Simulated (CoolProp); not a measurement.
A single-stage vapour-compression cycle with 1-butene: evaporating at 285.15 K (dew point), condensing at 317.15 K (bubble point), superheat 8 K, subcooling 2 K, compressor efficiency 0.9, no pressure losses. Each further row changes one setting.

The numbers come from the reference Helmholtz-energy equation of state, Lemmon 2005 in CoolProp. It is a short technical equation, of lower accuracy than the large ones.

```
case                              cooling COP  pressure ratio  discharge temperature (K)  refrigerating effect (kJ/kg)  volumetric capacity (kJ/m³)
--------------------------------  -----------  --------------  -------------------------  ----------------------------  ---------------------------
as stated                                7.14            2.59                      327.4                           317                         1520
evaporating temperature 290.15 K            ?               ?                          ?                           323                            ?
condensing temperature 312.15 K             ?            2.27                          ?                           329                         1580
subcooling 7 K                           7.41            2.59                      327.4                           329                         1580
superheat 18 K                           7.20            2.59                      337.3                           333                         1540
compressor efficiency 0.8                   ?            2.59                          ?                           317                         1520
```

**Question.** Fill in the missing entries.

**Answer.** 
- evaporating temperature 290.15 K, cooling COP: 8.77
- evaporating temperature 290.15 K, pressure ratio: 2.20
- evaporating temperature 290.15 K, discharge temperature (K): 326.7
- evaporating temperature 290.15 K, volumetric capacity (kJ/m³): 1810
- condensing temperature 312.15 K, cooling COP: 8.65
- condensing temperature 312.15 K, discharge temperature (K): 322.3
- compressor efficiency 0.8, cooling COP: 6.35
- compressor efficiency 0.8, discharge temperature (K): 330.4
